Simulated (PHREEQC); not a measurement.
Predominance of Ca at 25 °C: total Ca 1e-05 mol/kgw, S(6) 0.00047, in an inert sodium salt; pH is set by adding NaOH or an inert acid, and the ionic strength runs from 0.012 to 0.63 mol/kgw over the map. No CO2 enters from the air. The second axis is log10 of total P in mol/kgw; Ca is present as Ca, under 0.21 atm of O2. The run lets Gypsum, Portlandite, Hydroxyapatite precipitate or redissolve, and no other solid.  Each point names the form that holds most of the Ca.

Equilibrium calculation in PHREEQC: ion-association model, wateq4f.dat.

```
log total P | pH from 1 to 13 in steps of 0.75
  -1.2 | 1 1 1 1 1 1 1 1 4 4 3 3 3 3 3 3 3
 -1.62 | 1 1 1 1 1 1 1 1 4 4 2 2 3 3 3 3 3
 -2.03 | 1 1 1 1 1 1 1 1 1 1 2 2 2 2 3 3 2
 -2.45 | 1 1 1 1 1 1 1 1 1 1 2 2 2 2 2 2 2
 -2.87 | 1 1 1 1 1 1 1 1 1 1 1 2 2 2 2 2 2
 -3.28 | 1 1 1 1 1 1 1 1 1 1 1 2 2 2 2 2 2
  -3.7 | 1 1 1 1 1 1 1 1 1 1 1 2 2 2 2 2 2
 -4.12 | 1 1 1 1 1 1 1 1 1 1 1 1 2 2 2 2 2
 -4.53 | 1 1 1 1 1 1 1 1 1 1 1 1 2 2 2 2 2
 -4.95 | 1 1 1 1 1 1 1 1 1 1 1 1 2 2 2 2 2
 -5.37 | 1 1 1 1 1 1 1 1 1 1 1 1 1 2 2 2 2
 -5.78 | 1 1 1 1 1 1 1 1 1 1 1 1 1 1 1 1 1
  -6.2 | 1 1 1 1 1 1 1 1 1 1 1 1 1 1 1 1 1
```

Key: 1 = Ca+2, 2 = Hydroxyapatite (solid), 3 = CaPO4-, 4 = CaHPO4 (aq).

Phases and species missing from the database can't appear, and slow reactions may keep a real system off this map. H3PO4, which wateq4f.dat lacks, is added to it with the constant of phreeqc.dat.
